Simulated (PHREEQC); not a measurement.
Ca(OH)2 is added in steps, without added water, to 1 kg of water holding 0.0017 mol/kgw HF, 0.00013 mol/kgw KF and 3.1e-05 mol/kgw H2SiF6, at 25 °C. Oxygen is held at 0.21 atm. CO2 from the air is kept out. Only these solids could form: Fluorite, Portlandite, Quartz.

Base run: PHREEQC, ion-association model, wateq4f.dat. Each further column changes one thing. The table gives pH.

```json
[
 {"Ca(OH)2 added (mol)": "0", "base": "3.11", "H2SiF6 from 3.1e-05 to 0.000155 mol/kgw": "3.02", "HF from 0.0017 to 0.0034 mol/kgw": "2.93", "temperature from 25 to 60 °C": "3.22", "no solid may form": "3.11"},
 {"Ca(OH)2 added (mol)": "0.00016", "base": "3.18", "H2SiF6 from 3.1e-05 to 0.000155 mol/kgw": "3.07", "HF from 0.0017 to 0.0034 mol/kgw": "2.96", "temperature from 25 to 60 °C": "3.33", "no solid may form": "3.22"},
 {"Ca(OH)2 added (mol)": "0.00032", "base": "3.25", "H2SiF6 from 3.1e-05 to 0.000155 mol/kgw": "3.11", "HF from 0.0017 to 0.0034 mol/kgw": "2.99", "temperature from 25 to 60 °C": "3.41", "no solid may form": "3.36"},
 {"Ca(OH)2 added (mol)": "0.00048", "base": "3.35", "H2SiF6 from 3.1e-05 to 0.000155 mol/kgw": "3.16", "HF from 0.0017 to 0.0034 mol/kgw": "3.02", "temperature from 25 to 60 °C": "3.51", "no solid may form": "3.52"},
 {"Ca(OH)2 added (mol)": "0.00064", "base": "3.50", "H2SiF6 from 3.1e-05 to 0.000155 mol/kgw": "3.23", "HF from 0.0017 to 0.0034 mol/kgw": "3.06", "temperature from 25 to 60 °C": "3.67", "no solid may form": "3.74"},
 {"Ca(OH)2 added (mol)": "0.0008", "base": "3.80", "H2SiF6 from 3.1e-05 to 0.000155 mol/kgw": "3.31", "HF from 0.0017 to 0.0034 mol/kgw": "3.10", "temperature from 25 to 60 °C": "3.98", "no solid may form": "4.10"},
 {"Ca(OH)2 added (mol)": "0.00096", "base": "9.39", "H2SiF6 from 3.1e-05 to 0.000155 mol/kgw": "3.44", "HF from 0.0017 to 0.0034 mol/kgw": "3.16", "temperature from 25 to 60 °C": "8.50", "no solid may form": "9.38"},
 {"Ca(OH)2 added (mol)": "0.00112", "base": "10.50", "H2SiF6 from 3.1e-05 to 0.000155 mol/kgw": "3.67", "HF from 0.0017 to 0.0034 mol/kgw": "3.22", "temperature from 25 to 60 °C": "9.54", "no solid may form": "10.48"},
 {"Ca(OH)2 added (mol)": "0.00128", "base": "10.79", "H2SiF6 from 3.1e-05 to 0.000155 mol/kgw": "4.38", "HF from 0.0017 to 0.0034 mol/kgw": "3.31", "temperature from 25 to 60 °C": "9.83", "no solid may form": "10.77"},
 {"Ca(OH)2 added (mol)": "0.00144", "base": "10.96", "H2SiF6 from 3.1e-05 to 0.000155 mol/kgw": "10.14", "HF from 0.0017 to 0.0034 mol/kgw": "3.45", "temperature from 25 to 60 °C": "10.00", "no solid may form": "10.95"},
 {"Ca(OH)2 added (mol)": "0.0016", "base": "11.08", "H2SiF6 from 3.1e-05 to 0.000155 mol/kgw": "10.62", "HF from 0.0017 to 0.0034 mol/kgw": "3.68", "temperature from 25 to 60 °C": "10.12", "no solid may form": "11.07"}
]
```

SiF6-2 is the database's only silicon fluoride. Constants without temperature data keep their 25 °C values here. In at least one series the solution becomes supersaturated in solids that the run did not let form, among them Fluorite.
